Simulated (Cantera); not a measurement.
Charge: 1 mol toluene, 0.017 mol NH3, 2.8 mol H2, held at 21.8 Torr.

Cantera equilibrium calculation (NASA polynomials, part measured and part estimated; ideal gas, pure solids and liquids). Candidate condensed phases: C, C6H6, C7H8, C8H18; 92 gas species. Equilibrium is a limit: real reactors are often held back by kinetics, nucleation or transport. All values below are at 2552 °C.

Base state: H2 0.575, H 0.398, C2H2 (acetylene) 0.0209, C2H 0.00190, C3 0.00148, HCN 0.00137, C4H2 0.000315, C 0.000298 (mole fractions); condensed: C(graphite).

What changes in the equilibrium state with this change: toluene replaced by acetone?


```
species             before     after
----------------  --------  --------
H2                   0.575     0.490
H                    0.398     0.367
CO                       0     0.119
C2H2 (acetylene)    0.0209    0.0178
CH3                1.05e-5   8.23e-6
CH2                1.63e-5   1.39e-5
C4H2              0.000315  0.000268
C(graphite), mol      6.54      1.60
```
The feed counts by its element totals alone. Further candidate phases: H2O.
